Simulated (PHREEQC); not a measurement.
Part of a PHREEQC output (ion-association model, phreeqc.dat) (species under 1e-09 mol/kgw left out):

```
Initial solution 1.

-----------------------------Solution composition------------------------------

	Elements           Molality       Moles

	Cl                4.000e-02   4.000e-02
	F                 2.400e-01   2.400e-01
	K                 2.400e-01   2.400e-01

----------------------------Description of solution----------------------------

                                       pH  =   3.886      Charge balance
                                       pe  =   4.000
    Specific Conductance (µS/cm,  25°C)  = 23903
                        Density (g/cm³)  =   1.00889
                               Volume (L)  =   1.00646
                        Activity of water  =   0.991
                 Ionic strength (mol/kgw)  =   2.402e-01
                       Mass of water (kg)  =   1.000e+00
                 Total alkalinity (eq/kg)  =  -4.000e-02
                       Temperature (°C)  =  25.00
                  Electrical balance (eq)  =  -8.272e-11
 Percent error, 100*(Cat-|An|)/(Cat+|An|)  =  -0.00
                               Iterations  =   8
                                  Total H  = 1.110524e+02
                                  Total O  = 5.550622e+01

----------------------------Distribution of species----------------------------

                                               Log       Log       Log    mole V
   Species          Molality    Activity  Molality  Activity     Gamma  cm³/mol

   H+              1.645e-04   1.300e-04    -3.784    -3.886    -0.102      0.00
   H2O             5.551e+01   9.914e-01     1.744    -0.004     0.000     18.07
Cl            4.000e-02
   Cl-             4.000e-02   2.808e-02    -1.398    -1.552    -0.154     18.50
F             2.400e-01
   F-              1.838e-01   1.272e-01    -0.736    -0.896    -0.160     -0.88
   HF              2.347e-02   2.480e-02    -1.630    -1.605     0.024     12.50
   HF2-            1.637e-02   1.211e-02    -1.786    -1.917    -0.131     22.49
K             2.400e-01
   K+              2.400e-01   1.675e-01    -0.620    -0.776    -0.156      9.38

------------------------------Saturation indices-------------------------------

  Phase               SI** log IAP   log K(298 K,   1 atm)

  H2(g)           -15.82    -18.92   -3.10  H2
  H2O(g)           -1.51     -0.00    1.50  H2O
  O2(g)           -51.65    -54.54   -2.89  O2
  Sylvite          -3.23     -2.33    0.90  KCl

**For a gas, SI = log10(fugacity). Fugacity = pressure * phi / 1 atm.
  For ideal gases, phi = 1.
```

**Question.** What share of the F does its main species hold, and what mean charge does dissolved F carry?

**Answer.** F- holds 77 % of the F; over all its species the charge per F is -0.83.

This is a speciation only: nothing precipitates in the calculation. Rows of some solids may be left out of the saturation table. The pe isn't typed and stays at its default of 4, so the indices of metals, sulfur and redox gases mean little. The printed conductance leaves out ions that have no diffusion coefficient in the database.
